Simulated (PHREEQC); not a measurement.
Predominance of Mn at 25 °C: total Mn 0.0007 mol/kgw, S(6) 0.00083, in an inert sodium salt; pH is set by adding NaOH or an inert acid, and the ionic strength runs from 0.017 to 0.55 mol/kgw over the map. No CO2 enters from the air. The second axis is log10 of total C(4) in mol/kgw; Mn is present as Mn(2), closed to oxygen. The run lets Rhodochrosite, Pyrochroite precipitate or redissolve, and no other solid.  Each point names the form that holds most of the Mn.

The numbers come from PHREEQC with the ion-association model, wateq4f.dat.

```
log total C(4) | pH from 4 to 13 in steps of 0.75
    -1 | A  A  C  C  C  C  C  C  C  C  C  B  B
  -1.5 | A  A  A  C  C  C  C  C  C  C  C  B  B
    -2 | A  A  A  C  C  C  C  C  C  C  C  B  B
  -2.5 | A  A  A  C  C  C  C  C  C  C  C  B  B
    -3 | A  A  A  A  C  C  C  C  C  C  B  B  B
  -3.5 | A  A  A  A  A  A  A  A  B  B  B  B  B
    -4 | A  A  A  A  A  A  A  A  B  B  B  B  B
  -4.5 | A  A  A  A  A  A  A  A  B  B  B  B  B
    -5 | A  A  A  A  A  A  A  A  B  B  B  B  B
  -5.5 | A  A  A  A  A  A  A  A  B  B  B  B  B
    -6 | A  A  A  A  A  A  A  A  B  B  B  B  B
  -6.5 | A  A  A  A  A  A  A  A  B  B  B  B  B
    -7 | A  A  A  A  A  A  A  A  B  B  B  B  B
```

Key: A = Mn+2, B = Pyrochroite (solid), C = Rhodochrosite (solid).

Phases and species missing from the database can't appear, and slow reactions may keep a real system off this map.
